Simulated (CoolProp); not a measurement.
The fluid at 293.15 K and 0.191 MPa is compressed adiabatically to 0.396 MPa with isentropic efficiency 0.85. The same conditions are run with several fluids, on thermodynamics alone (safety and materials aside).

Model: reference Helmholtz-energy equation of state of each fluid (R410A: Lemmon 2003; R1123: Akasaka 2020; methane: Setzmann 1991; propylene: Lemmon 2013; R124: de Vries 1995), in CoolProp. Blends and air are pseudo-pure fits.

**Question.** Rank R410A, R1123, methane, propylene, R124 by work (kJ/kg), highest first.

**Answer.** methane (141), propylene (50.3), R410A (29.4), R1123 (25.9), R124 (14.7)

```json
[
 {"fluid": "R410A", "final temperature (K)": "330.6", "final density (kg/m³)": "10.8"},
 {"fluid": "R1123", "final temperature (K)": "325.0", "final density (kg/m³)": "12.4"},
 {"fluid": "methane", "final temperature (K)": "355.2", "final density (kg/m³)": "2.16"},
 {"fluid": "propylene", "final temperature (K)": "327.2", "final density (kg/m³)": "6.40"},
 {"fluid": "R124", "final temperature (K)": "316.6", "final density (kg/m³)": "22.5"}
]
```
